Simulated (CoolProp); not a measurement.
The fluid at 298.15 K and 0.281 MPa is compressed adiabatically to 0.78 MPa with isentropic efficiency 0.6. The same conditions are run with several fluids, on thermodynamics alone (safety and materials aside).

Model: reference Helmholtz-energy equation of state of each fluid (dry air: Lemmon 2000; R125: Lemmon 2005; R1234yf: Lemmon 2022; R22: Kamei 1995; normal hydrogen: Leachman 2009), in CoolProp. Blends and air are pseudo-pure fits.

```csv
fluid,work (kJ/kg),final temperature (K),final density (kg/m³)
dry air,…,…,5.83
R125,…,344.0,35.4
R1234yf,35.1,…,35.4
R22,…,373.9,…
normal hydrogen,…,466.6,…
```

Some entries are withheld; supply them.


- dry air, work (kJ/kg): 169
- dry air, final temperature (K): 465.1
- R125, work (kJ/kg): 34.6
- R1234yf, final temperature (K): 341.4
- R22, work (kJ/kg): 49.9
- R22, final density (kg/m³): 22.9
- normal hydrogen, work (kJ/kg): 2440
- normal hydrogen, final density (kg/m³): 0.404
